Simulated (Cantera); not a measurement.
Input (Python, Cantera) and output of one run.

```python
import numpy as np
import cantera as ct

gas_names = """
    AL ALCL ALCLF ALCLF2 ALCL2 ALCL2F ALCL3 ALF ALF2 ALF3 ALH ALN AL2 AL2CL6 AL2F6 CL CLF CLF3 CL2 F F2
    H HCL HF H2 H2F2 H3F3 H4F4 H5F5 H6F6 H7F7 N NF NF2 NF3 NH NH2 NH3 N2 N2H2 N2H4
""".split()
cond_names = """
    AL(cr) AL(L) ALCL3(s) ALCL3(L) ALF3(a) ALF3(b) ALF3(L) ALN(s) NH4CL(a) NH4CL(b)
""".split()


# ... load() reads the species with a 1 bar reference pressure and builds the phases ...
atoms = {
    'AlN': {'AL': 1, 'N': 1},
    'Cl2': {'CL': 2},
    'H2': {'H': 2},
    'F2': {'F': 2},
}
top_T = {'ALN(s)': 2750}  # K; cautious upper limits of use, not melting points


# ... equilibrate(T, P, feed) seeds the gas with the atoms and calls Mixture.equilibrate('TP', solver="vcs", rtol=1e-11, max_steps=5000) ...
results = []
feed = {'AlN': 1, 'Cl2': 3.1, 'H2': 54, 'F2': 9.8}  # mol
P = 3.2  # Pa
for T in [1500, 1550, 1600, 1650, 1700, 1750, 1800, 1850, 1900, 1950]:
    mix = equilibrate(T, P, feed)
    results.append((T, P, feed, dict(zip(mix.species_names, mix.species_moles))))

top = {s: max(r[3][s] / sum(r[3][g] for g in gas_names) for r in results) for s in gas_names}
cols = sorted((s for s in top if top[s] > 0.0001), key=lambda s: -top[s])[:8]
seen = [c for c in cond_names if any(r[3].get(c, 0) > 1e-12 for r in results)]
print("log10 of partial pressures in bar; condensed amounts in mol")
print(f"{'T/K':>10s}" + "".join(f"{s[:9]:>10s}" for s in cols + seen))
for T, P, feed, n in results:
    ng = sum(n[g] for g in gas_names)
    print(f"{T:10.4g}" + "".join(f"{np.log10(max(n[s] / ng * P / 1e5, 1e-99)):10.3f}" for s in cols)
          + "".join(f"{n.get(c, 0):10.4g}" for c in seen))
```

Result:

```
log10 of partial pressures in bar; condensed amounts in mol
       T/K        H2        HF         H       HCL        CL       ALF      ALF3        N2
      1500    -4.696    -5.089    -7.102    -5.537    -8.037    -7.125    -6.490    -6.623
      1550    -4.700    -5.082    -6.852    -5.539    -7.789    -6.837    -6.617    -6.625
      1600    -4.704    -5.075    -6.617    -5.542    -7.557    -6.641    -6.807    -6.627
      1650    -4.710    -5.070    -6.397    -5.547    -7.339    -6.522    -7.052    -6.629
      1700    -4.716    -5.068    -6.190    -5.553    -7.136    -6.454    -7.330    -6.632
      1750    -4.724    -5.068    -5.995    -5.562    -6.946    -6.418    -7.623    -6.635
      1800    -4.734    -5.071    -5.813    -5.576    -6.771    -6.400    -7.916    -6.639
      1850    -4.748    -5.076    -5.643    -5.595    -6.608    -6.392    -8.204    -6.645
      1900    -4.768    -5.083    -5.485    -5.621    -6.460    -6.392    -8.481    -6.653
      1950    -4.796    -5.093    -5.338    -5.657    -6.325    -6.396    -8.747    -6.663
```

Cantera equilibrium calculation (NASA polynomials, part measured and part estimated; ideal gas, pure solids and liquids). The tables' values for AlF2, AlClF are old estimates; treat these amounts as uncertain.
